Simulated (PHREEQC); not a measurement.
PHREEQC input (ion-association model, phreeqc.dat):

```
SOLUTION 1
  temp 20
  units mol/kgw
  pH 7 charge
  P 0.0015012
  Na 0.0015
  K 2.4e-06
END
```

Output:

```
Initial solution 1.

-----------------------------Solution composition------------------------------

	Elements           Molality       Moles

	K                 2.400e-06   2.400e-06
	Na                1.500e-03   1.500e-03
	P                 1.501e-03   1.501e-03

----------------------------Description of solution----------------------------

                                       pH  =   5.065      Charge balance
                                       pe  =   4.000
    Specific Conductance (µS/cm,  20°C)  = 109
                        Density (g/cm³)  =   0.99834
                               Volume (L)  =   1.00185
                        Activity of water  =   1.000
                 Ionic strength (mol/kgw)  =   1.523e-03
                       Mass of water (kg)  =   1.000e+00
                 Total alkalinity (eq/kg)  =   1.200e-06
                       Temperature (°C)  =  20.00
                  Electrical balance (eq)  =   1.122e-17
 Percent error, 100*(Cat-|An|)/(Cat+|An|)  =   0.00
                               Iterations  =   9
                                  Total H  = 1.110154e+02
                                  Total O  = 5.551222e+01

----------------------------Distribution of species----------------------------

                                               Log       Log       Log    mole V
   Species          Molality    Activity  Molality  Activity     Gamma  cm³/mol

   H+              8.974e-06   8.616e-06    -5.047    -5.065    -0.018      0.00
   OH-             8.298e-10   7.945e-10    -9.081    -9.100    -0.019     -4.32
   H2O             5.551e+01   9.999e-01     1.744    -0.000     0.000     18.05
H(0)          1.105e-21
   H2              5.526e-22   5.528e-22   -21.258   -21.257     0.000     28.61
K             2.400e-06
   K+              2.400e-06   2.298e-06    -5.620    -5.639    -0.019      8.84
   KHPO4-          4.668e-11   4.474e-11   -10.331   -10.349    -0.018     38.50
Na            1.500e-03
   Na+             1.500e-03   1.437e-03    -2.824    -2.843    -0.019     -1.75
   NaHPO4-         2.919e-08   2.798e-08    -7.535    -7.553    -0.018     33.66
   NaOH            1.141e-22   1.142e-22   -21.943   -21.942     0.000     (0)
O(0)          0.000e+00
   O2              0.000e+00   0.000e+00   -51.507   -51.506     0.000     29.98
P             1.501e-03
   H2PO4-          1.488e-03   1.426e-03    -2.828    -2.846    -0.018     33.33
   HPO4-2          1.185e-05   9.985e-06    -4.926    -5.001    -0.074      6.88
   H3PO4           1.702e-06   1.702e-06    -5.769    -5.769     0.000     47.12
   NaHPO4-         2.919e-08   2.798e-08    -7.535    -7.553    -0.018     33.66
   KHPO4-          4.668e-11   4.474e-11   -10.331   -10.349    -0.018     38.50
   PO4-3           6.965e-13   4.720e-13   -12.157   -12.326    -0.169    -22.75

------------------------------Saturation indices-------------------------------

  Phase               SI** log IAP   log K(293 K,   1 atm)

  H2(g)           -18.17    -21.26   -3.09  H2
  H2O(g)           -1.63     -0.00    1.63  H2O
  O2(g)           -48.65    -51.51   -2.85  O2

**For a gas, SI = log10(fugacity). Fugacity = pressure * phi / 1 atm.
  For ideal gases, phi = 1.
```

This is a speciation only: nothing precipitates in the calculation. Rows of some solids may be left out of the saturation table. The pe isn't typed and stays at its default of 4, so the indices of metals, sulfur and redox gases mean little.
